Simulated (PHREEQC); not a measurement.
Part of a PHREEQC output (ion-association model, wateq4f.dat) (species under 1e-09 mol/kgw left out):

```
Initial solution 1.

-----------------------------Solution composition------------------------------

	Elements           Molality       Moles

	Cl                1.200e-04   1.200e-04
	F                 7.700e-02   7.700e-02
	K                 1.200e-04   1.200e-04
	Na                7.700e-02   7.700e-02

----------------------------Description of solution----------------------------

                                       pH  =   7.493      Charge balance
                                       pe  =   4.000
                        Activity of water  =   0.997
                 Ionic strength (mol/kgw)  =   7.523e-02
                       Mass of water (kg)  =   1.000e+00
                 Total alkalinity (eq/kg)  =  -2.705e-14
                       Temperature (°C)  =  83.00
                  Electrical balance (eq)  =  -1.485e-12
 Percent error, 100*(Cat-|An|)/(Cat+|An|)  =  -0.00
                               Iterations  =   4
                                  Total H  = 1.110125e+02
                                  Total O  = 5.550623e+01

----------------------------Distribution of species----------------------------

                                               Log       Log       Log    mole V
   Species          Molality    Activity  Molality  Activity     Gamma  cm³/mol

   OH-             1.135e-05   8.628e-06    -4.945    -5.064    -0.119     (0)
   H+              3.919e-08   3.216e-08    -7.407    -7.493    -0.086      0.00
   H2O             5.551e+01   9.974e-01     1.744    -0.001     0.000     18.58
Cl            1.200e-04
   Cl-             1.200e-04   9.146e-05    -3.921    -4.039    -0.118     (0)
F             7.700e-02
   F-              7.510e-02   5.709e-02    -1.124    -1.243    -0.119     (0)
   NaF             1.885e-03   1.918e-03    -2.725    -2.717     0.008     (0)
   HF              8.539e-06   8.688e-06    -5.069    -5.061     0.008     (0)
   HF2-            2.771e-06   2.106e-06    -5.557    -5.676    -0.119     (0)
K             1.200e-04
   K+              1.200e-04   9.146e-05    -3.921    -4.039    -0.118     (0)
Na            7.700e-02
   Na+             7.511e-02   5.839e-02    -1.124    -1.234    -0.109     (0)
   NaF             1.885e-03   1.918e-03    -2.725    -2.717     0.008     (0)

------------------------------Saturation indices-------------------------------

  Phase               SI** log IAP   log K(356 K,   1 atm)

  H2(g)           -22.99    -26.35   -3.36  H2
  H2O(g)           -0.25     -0.00    0.25  H2O
  Halite           -6.96     -5.27    1.69  NaCl
  O2(g)           -20.91    -24.02   -3.11  O2

**For a gas, SI = log10(fugacity). Fugacity = pressure * phi / 1 atm.
  For ideal gases, phi = 1.
```

Problem. What share of the F does its main species hold, and what mean charge does dissolved F carry?

Solution. F- holds 98 % of the F; over all its species the charge per F is -0.98.

This is a speciation only: nothing precipitates in the calculation. Constants without temperature data keep their 25 °C values here. Rows of some solids may be left out of the saturation table. The pe isn't typed and stays at its default of 4, so the indices of metals, sulfur and redox gases mean little. Solids whose constants lack an enthalpy keep their 25 °C log K in the table.
